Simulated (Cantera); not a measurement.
A closed system holds: 1 mol N₂O, 0.14 mol SO₂, 3 mol O₂, 0.2 mol H₂O, equilibrated at 100 Torr.

Method: chemical equilibrium by Gibbs-energy minimisation in Cantera with the NASA 1993 tables (ideal gas, pure condensed phases). Candidate condensed phases: H₂O, H₂SO₄, S; 35 gas species. The numbers say what is thermodynamically allowed, not how fast it happens. All values below are at 1975 K.

Base state: O₂ 0.718, N₂ 0.203, H₂O 0.0399, SO₂ 0.0288, NO 0.00670, OH 0.00257, O 0.00128, SO₃ 5.38e-5 (mole fractions); condensed: gas only.

Q: What changes in the equilibrium state with this change: N₂O replaced by NF₃?

A: 
```csv
species,before,after
O₂,0.718,0.460
F,0,0.382
N₂,0.203,0.0729
HF,0,0.0596
H₂O,0.0399,<1e-9
SO₂,0.0288,0.0183
SOF₂,0,0.00130
SO₂F₂,0,0.00119
F₂,0,0.000103
```
The tables' values for SOF₂ are old estimates; treat these amounts as uncertain.
